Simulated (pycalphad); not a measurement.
An equivalent pycalphad script:

```python
from pycalphad import Database, equilibrium, calculate, variables as v
import numpy as np
db = Database('COST507.tdb')
comps = ['AL', 'N', 'VA']
phases = ['ALN', 'FCC_A1', 'GAS', 'LIQUID']
eq = equilibrium(db, comps, phases, {v.X('N'): 0.264, v.T: np.arange(2900, 499, -40), v.P: 101325, v.N: 1}, output=['HM', 'SM'])
```

All values are pycalphad results on the COST 507 light-alloy database (1999) (1 atm), not direct measurements. These are 1990s assessments: newer ones move some temperatures and phases. Phase fractions are per mole of atoms. Kinetics are ignored, which matters at the lower temperatures.

Results at three of the temperatures:

```
T = 2740.00 K, P = 101325 Pa, N = 1 mol of atoms
G = -238357 J/mol, H = 207277 J/mol, S = 162.64 J/(mol K)  (SER reference)
chemical potentials (J/mol): Al -203251, N -336227
phase             fraction      x(Al)       x(N)
GAS                 0.7176     0.6326     0.3674
LIQUID              0.2824     0.9989     0.0011
```

```
T = 2220.00 K, P = 101325 Pa, N = 1 mol of atoms
G = -195129 J/mol, H = -26940 J/mol, S = 75.76 J/(mol K)  (SER reference)
chemical potentials (J/mol): Al -150000, N -320946
phase             fraction      x(Al)       x(N)
ALN                 0.5268     0.5000     0.5000
LIQUID              0.4732     0.9987     0.0013
```

```
T = 1700.00 K, P = 101325 Pa, N = 1 mol of atoms
G = -157617 J/mol, H = -41697 J/mol, S = 68.19 J/(mol K)  (SER reference)
chemical potentials (J/mol): Al -100641, N -316457
phase             fraction      x(Al)       x(N)
ALN                 0.5272     0.5000     0.5000
LIQUID              0.4728     0.9991   0.000898
```

Changes of the phase set, refined by bisection:

| T (K) | phases above | phases below |
|---|---|---|
| 2759.2 | gas | gas + liquid |
| 2707.8 | gas + liquid | ALN + liquid |
| 933.3 | ALN + liquid | ALN + fcc |

Database names, with the compositions (at.%) that they take in these runs: ALN: Al 50 N 50.
